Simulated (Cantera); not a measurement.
A Cantera script and what it prints.

```python
import numpy as np
import cantera as ct

gas_names = """
    N NO NO2 NO3 N2 N2O O O2 O3 Si SiN SiO SiO2 Si2 Si2N Si3
""".split()
cond_names = """
    Si(cr) Si(L) SiO2(Lqz) SiO2(hqz) SiO2(L) Si2N2O(s) Si3N4(a)
""".split()


# ... load() reads the species with a 1 bar reference pressure and builds the phases ...
atoms = {
    'Si': {'Si': 1},
    'O2': {'O': 2},
    'N2': {'N': 2},
}
top_T = {'Si2N2O(s)': 2100, 'Si3N4(a)': 2400}  # K; cautious upper limits of use, not melting points


# ... equilibrate(T, P, feed) seeds the gas with the atoms and calls Mixture.equilibrate('TP', solver="vcs", rtol=1e-11, max_steps=5000) ...
results = []
P = 2600  # Pa
for T in [1173, 1273, 1373, 1473, 1573, 1673, 1773, 1873, 1973, 2073]:
    for m in [0.26, 0.32, 0.39, 0.49, 0.6, 0.74, 0.91, 1.1, 1.4, 1.7, 2.1]:
        feed = {'Si': 1, 'O2': m, 'N2': 1000}  # mol
        mix = equilibrate(T, P, feed)
        results.append((T, P, feed, dict(zip(mix.species_names, mix.species_moles))))

for T, P, feed, n in results:
    print(f"{T:7g} {feed['O2']:10.4g}  " + (" + ".join(c for c in cond_names if n.get(c, 0) > 1e-12) or "gas only"))
```

It prints:

```
   1173       0.26  SiO2(hqz) + Si2N2O(s)
   1173       0.32  SiO2(hqz) + Si2N2O(s)
   1173       0.39  SiO2(hqz) + Si2N2O(s)
   1173       0.49  SiO2(hqz) + Si2N2O(s)
   1173        0.6  SiO2(hqz) + Si2N2O(s)
   1173       0.74  SiO2(hqz) + Si2N2O(s)
   1173       0.91  SiO2(hqz) + Si2N2O(s)
   1173        1.1  SiO2(hqz)
   1173        1.4  SiO2(hqz)
   1173        1.7  SiO2(hqz)
   1173        2.1  SiO2(hqz)
   1273       0.26  SiO2(hqz) + Si2N2O(s)
   1273       0.32  SiO2(hqz) + Si2N2O(s)
   1273       0.39  SiO2(hqz) + Si2N2O(s)
   1273       0.49  SiO2(hqz) + Si2N2O(s)
   1273        0.6  SiO2(hqz) + Si2N2O(s)
   1273       0.74  SiO2(hqz) + Si2N2O(s)
   1273       0.91  SiO2(hqz) + Si2N2O(s)
   1273        1.1  SiO2(hqz)
   1273        1.4  SiO2(hqz)
   1273        1.7  SiO2(hqz)
   1273        2.1  SiO2(hqz)
   1373       0.26  SiO2(hqz) + Si2N2O(s)
   1373       0.32  SiO2(hqz) + Si2N2O(s)
   1373       0.39  SiO2(hqz) + Si2N2O(s)
   1373       0.49  SiO2(hqz) + Si2N2O(s)
   1373        0.6  SiO2(hqz) + Si2N2O(s)
   1373       0.74  SiO2(hqz) + Si2N2O(s)
   1373       0.91  SiO2(hqz) + Si2N2O(s)
   1373        1.1  SiO2(hqz)
   1373        1.4  SiO2(hqz)
   1373        1.7  SiO2(hqz)
   1373        2.1  SiO2(hqz)
   1473       0.26  Si2N2O(s)
   1473       0.32  SiO2(hqz) + Si2N2O(s)
   1473       0.39  SiO2(hqz) + Si2N2O(s)
   1473       0.49  SiO2(hqz) + Si2N2O(s)
   1473        0.6  SiO2(hqz) + Si2N2O(s)
   1473       0.74  SiO2(hqz) + Si2N2O(s)
   1473       0.91  SiO2(hqz) + Si2N2O(s)
   1473        1.1  SiO2(hqz)
   1473        1.4  SiO2(hqz)
   1473        1.7  SiO2(hqz)
   1473        2.1  SiO2(hqz)
   1573       0.26  Si2N2O(s)
   1573       0.32  Si2N2O(s)
   1573       0.39  Si2N2O(s)
   1573       0.49  Si2N2O(s)
   1573        0.6  SiO2(hqz)
   1573       0.74  SiO2(hqz)
   1573       0.91  SiO2(hqz)
   1573        1.1  SiO2(hqz)
   1573        1.4  SiO2(hqz)
   1573        1.7  SiO2(hqz)
   1573        2.1  SiO2(hqz)
   1673       0.26  Si2N2O(s) + Si3N4(a)
   1673       0.32  Si2N2O(s) + Si3N4(a)
   1673       0.39  Si2N2O(s)
   1673       0.49  Si2N2O(s)
   1673        0.6  SiO2(hqz)
   1673       0.74  SiO2(hqz)
   1673       0.91  SiO2(hqz)
   1673        1.1  SiO2(hqz)
   1673        1.4  SiO2(hqz)
   1673        1.7  SiO2(hqz)
   1673        2.1  SiO2(hqz)
   1773       0.26  Si3N4(a)
   1773       0.32  Si3N4(a)
   1773       0.39  Si3N4(a)
   1773       0.49  gas only
   1773        0.6  SiO2(L)
   1773       0.74  SiO2(L)
   1773       0.91  SiO2(L)
   1773        1.1  SiO2(L)
   1773        1.4  SiO2(L)
   1773        1.7  SiO2(L)
   1773        2.1  SiO2(L)
   1873       0.26  Si(L)
   1873       0.32  gas only
   1873       0.39  gas only
   1873       0.49  gas only
   1873        0.6  SiO2(L)
   1873       0.74  SiO2(L)
   1873       0.91  SiO2(L)
   1873        1.1  SiO2(L)
   1873        1.4  SiO2(L)
   1873        1.7  SiO2(L)
   1873        2.1  SiO2(L)
   1973       0.26  gas only
   1973       0.32  gas only
   1973       0.39  gas only
   1973       0.49  gas only
   1973        0.6  SiO2(L)
   1973       0.74  SiO2(L)
   1973       0.91  SiO2(L)
   1973        1.1  SiO2(L)
   1973        1.4  SiO2(L)
   1973        1.7  SiO2(L)
   1973        2.1  SiO2(L)
   2073       0.26  gas only
   2073       0.32  gas only
   2073       0.39  gas only
   2073       0.49  gas only
   2073        0.6  gas only
   2073       0.74  gas only
   2073       0.91  gas only
   2073        1.1  gas only
   2073        1.4  gas only
   2073        1.7  SiO2(L)
   2073        2.1  SiO2(L)
```

Method: chemical equilibrium by Gibbs-energy minimisation in Cantera with the NASA 1993 tables (ideal gas, pure condensed phases). N2 is the only nitrogen source here; it is nearly inert below about 1500 K, so the nitride shown seldom forms there in practice. Mutual solubility and eutectic melting of coexisting phases are not modelled. The tables hold silica as quartz up to 1696 K and as liquid above; real silica turns to tridymite and cristobalite and melts near 1996 K.
